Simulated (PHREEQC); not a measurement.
Part of a PHREEQC output (ion-association model, phreeqc.dat) (species under 1e-09 mol/kgw left out):

```
Initial solution 1.

-----------------------------Solution composition------------------------------

	Elements           Molality       Moles

	S(6)              3.700e-02   3.700e-02
	Zn                3.700e-02   3.700e-02

----------------------------Description of solution----------------------------

                                       pH  =   5.630      Charge balance
                                       pe  =   4.000
    Specific Conductance (µS/cm,  25°C)  = 3721
                        Density (g/cm³)  =   1.00294
                               Volume (L)  =   1.00302
                        Activity of water  =   0.999
                 Ionic strength (mol/kgw)  =   8.313e-02
                       Mass of water (kg)  =   1.000e+00
                 Total alkalinity (eq/kg)  =   4.267e-15
                       Temperature (°C)  =  25.00
                  Electrical balance (eq)  =  -1.387e-10
 Percent error, 100*(Cat-|An|)/(Cat+|An|)  =  -0.00
                               Iterations  =  11
                                  Total H  = 1.110124e+02
                                  Total O  = 5.565422e+01

----------------------------Distribution of species----------------------------

                                               Log       Log       Log    mole V
   Species          Molality    Activity  Molality  Activity     Gamma  cm³/mol

   H+              2.815e-06   2.344e-06    -5.551    -5.630    -0.079      0.00
   OH-             5.562e-09   4.313e-09    -8.255    -8.365    -0.110     -3.78
   H2O             5.551e+01   9.991e-01     1.744    -0.000     0.000     18.07
S(6)          3.700e-02
   SO4-2           1.860e-02   7.364e-03    -1.730    -2.133    -0.402     15.48
   ZnSO4           1.404e-02   1.431e-02    -1.853    -1.844     0.008     21.71
   Zn(SO4)2-2      2.179e-03   8.563e-04    -2.662    -3.067    -0.406    -11.56
   HSO4-           2.120e-06   1.678e-06    -5.674    -5.775    -0.101     40.51
Zn            3.700e-02
   Zn+2            2.078e-02   8.288e-03    -1.682    -2.082    -0.399    -24.73
   ZnSO4           1.404e-02   1.431e-02    -1.853    -1.844     0.008     21.71
   Zn(SO4)2-2      2.179e-03   8.563e-04    -2.662    -3.067    -0.406    -11.56
   ZnOH+           4.892e-06   3.873e-06    -5.311    -5.412    -0.101     (0)
   Zn(OH)2         1.859e-08   1.895e-08    -7.731    -7.722     0.008     (0)

------------------------------Saturation indices-------------------------------

  Phase               SI** log IAP   log K(298 K,   1 atm)

  H2(g)           -19.31    -22.41   -3.10  H2
  H2O(g)           -1.50     -0.00    1.50  H2O
  O2(g)           -44.67    -47.56   -2.89  O2
  Zn(OH)2(e)       -2.32      9.18   11.50  Zn(OH)2

**For a gas, SI = log10(fugacity). Fugacity = pressure * phi / 1 atm.
  For ideal gases, phi = 1.
```

What share of the S does its main species hold, and what mean charge does dissolved S carry?

SO4-2 holds 50 % of the S; over all its species the charge per S is -1.12.

This is a speciation only: nothing precipitates in the calculation. Rows of some solids may be left out of the saturation table. The pe isn't typed and stays at its default of 4, so the indices of metals, sulfur and redox gases mean little. The printed conductance leaves out ions that have no diffusion coefficient in the database.
